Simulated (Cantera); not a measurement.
**HMDSO + H₂O + H₂ + N₂O (silicon oxide and oxynitride deposition)**

A closed system holds: 1 mol HMDSO, 1 mol H₂O, 89 mol H₂, a varied amount of N₂O, held at 0.158 Torr.

These are equilibrium values from Cantera (NASA tables, ideal gas, pure condensed phases), not measurements of a reactor. Candidate condensed phases: C, C₆H₆, C₇H₈, C₈H₁₈, H₂O, Si, SiC, SiO₂, Si₂N₂O, Si₃N₄; 151 gas species. The feed counts by its element totals alone. Mutual solubility and eutectic melting of coexisting phases are not modelled. The numbers say what is thermodynamically allowed, not how fast it happens.

### Question
Map the stable condensed phases over T = 898, 998, 1098, 1198, 1298, 1398, 1498, 1598, 1698, 1798, 1898, 1998 K and n(N₂O) in mol = 0.65, 0.94, 1.2, 1.5, 1.8, 2.1, 2.4, 2.7, 3, 3.3, 3.6, 3.9.

### Answer
```
T in K \ n(N₂O) in mol
         0.65 0.94  1.2  1.5  1.8  2.1  2.4  2.7    3  3.3  3.6  3.9
   1998     A    A    A    A    A    A    A    A    B    B    B    C
   1898     A    A    A    A    A    B    B    B    B    B    B    B
   1798     A    A    A    A    A    B    B    B    B    B    B    B
   1698     A    A    A    A    A    B    B    B    B    B    B    B
   1598     A    A    A    A    A    B    B    B    B    B    B    B
   1498     A    A    A    A    A    B    B    B    B    B    B    B
   1398     A    A    A    A    A    B    B    B    B    D    D    D
   1298     A    A    A    A    A    D    D    D    D    D    D    D
   1198     E    E    E    F    F    F    F    F    F    F    F    F
   1098     G    H    F    F    F    F    F    F    F    F    F    F
    998     H    H    H    H    H    H    H    H    H    H    H    H
    898     H    H    H    H    H    H    I    I    I    I    I    I
```
A: C + SiC; B: SiC; C: gas only; D: SiC + Si₂N₂O; E: C + SiC + Si₂N₂O; F: C + Si₂N₂O; G: C + SiC + SiO₂ + Si₂N₂O; H: C + SiO₂ + Si₂N₂O; I: C + SiO₂.
